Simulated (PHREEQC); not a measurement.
Dissolve 0.22 mol/kgw HCl, 0.0005 mol/kgw FeCl3 and 0.00032 mol/kgw MnSO4 at 21 °C. Closed to the air; pH follows from the charge balance.

Equilibrium calculation in PHREEQC: ion-association model, phreeqc.dat.

Problem. Give the saturation index SI = log(IAP/K) of Hematite (Fe2O3), Goethite (FeOOH), before anything precipitates. Which could form?

Solution. Hematite -1.24; Goethite -1.62. All of them are undersaturated. (pH 0.76.)
